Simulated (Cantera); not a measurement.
A perfectly stirred reactor is fed with C₂H₆ : O₂ : N₂ = 1 : 5.74 : 57.4 (molar parts), equivalence ratio 0.61, at 11.0 bar; it is adiabatic with a 350 K inlet, and is followed from long to short residence time, starting on the burning branch (τ in s: 0.26, 0.11, 0.044, 0.018, 0.0073, 0.003, 0.0012, 0.0005, 0.0002, 8.3e-05).

Detailed kinetics in Cantera: GRI-Mech 3.0 (53 species, 325 reactions).

Question: What does this change do: inlet temperature 350 to 525 K?

Answer: 
```tsv
quantity	before	after
state	not burning at any residence time tried	not reached
x(C₂H₆) at τ = 0.260 s	0.0156	5.41e-5
x(O₂) at τ = 0.260 s	0.0895	0.0367
x(CO₂) at τ = 0.260 s	<1e-12	0.0279
x(CH₃) at τ = 0.260 s	<1e-12	2.13e-7
x(H₂O₂) at τ = 0.260 s	<1e-12	3.08e-6
x(C₂H₆) at τ = 3.00 ms	0.0156	0.0156
x(O₂) at τ = 3.00 ms	0.0895	0.0895
x(CO₂) at τ = 3.00 ms	<1e-12	<1e-12
x(CH₃) at τ = 3.00 ms	<1e-12	<1e-12
x(H₂O₂) at τ = 3.00 ms	<1e-12	<1e-12
blow-out, bracketed by the residence times tried	not reached	burning at 0.110 s, out at 44.0 ms
```
